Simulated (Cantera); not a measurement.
An adiabatic, constant-pressure homogeneous reactor starts with C2H4 : O2 : N2 : H2O = 1 : 2 : 7.52 : 0.096 (molar parts), equivalence ratio 1.5, at 1625 K and 0.340 bar.

Detailed kinetics in Cantera: GRI-Mech 3.0 (53 species, 325 reactions). GRI-Mech 3.0 was tuned for natural gas; its chemistry of ethylene as a main component is partial and can be far from experiment.

x: mole fraction; the columns are a selection and need not sum to one.

```tsv
t (s)	T (K)	x C2H4	x O2	x H2O2	x CH2O	x CH2	x CH2CO	x C2H2
2.00e-6	1625	0.0942	0.188	3.15e-12	6.01e-9	<1e-12	1.40e-8	7.50e-6
5.73e-6	1625	0.0942	0.188	8.34e-11	6.27e-8	1.31e-11	1.82e-7	2.15e-5
1.64e-5	1625	0.0941	0.188	…	…	6.91e-10	…	…
4.70e-5	1873	0.0449	0.137	2.76e-5	0.00308	0.000155	0.0122	0.00864
0.000135	2799	<1e-12	0.00615	5.46e-8	8.34e-10	<1e-12	<1e-12	<1e-12
0.000385	2801	<1e-12	0.00601	5.47e-8	8.49e-10	<1e-12	<1e-12	<1e-12
0.00110	2803	<1e-12	0.00573	5.43e-8	8.74e-10	<1e-12	<1e-12	<1e-12
0.00316	2801	<1e-12	0.00535	5.26e-8	8.96e-10	<1e-12	<1e-12	<1e-12
0.00906	2799	<1e-12	0.00522	5.17e-8	9.02e-10	<1e-12	<1e-12	<1e-12
0.0259	2799	<1e-12	0.00521	5.17e-8	9.02e-10	<1e-12	<1e-12	<1e-12
0.0743	2799	<1e-12	0.00521	5.17e-8	9.02e-10	<1e-12	<1e-12	<1e-12
0.213	2799	<1e-12	0.00521	5.17e-8	9.02e-10	<1e-12	<1e-12	<1e-12
0.610	2799	<1e-12	0.00521	5.17e-8	9.02e-10	<1e-12	<1e-12	<1e-12
1.75	2799	<1e-12	0.00521	5.17e-8	9.02e-10	<1e-12	<1e-12	<1e-12
5.00	2799	<1e-12	0.00521	5.17e-8	9.02e-10	<1e-12	<1e-12	<1e-12
```

Task: Complete the blanks.

Result: 
- 1.64e-5, x H2O2: 5.98e-9
- 1.64e-5, x CH2O: 2.27e-6
- 1.64e-5, x CH2CO: 6.98e-6
- 1.64e-5, x C2H2: 6.34e-5
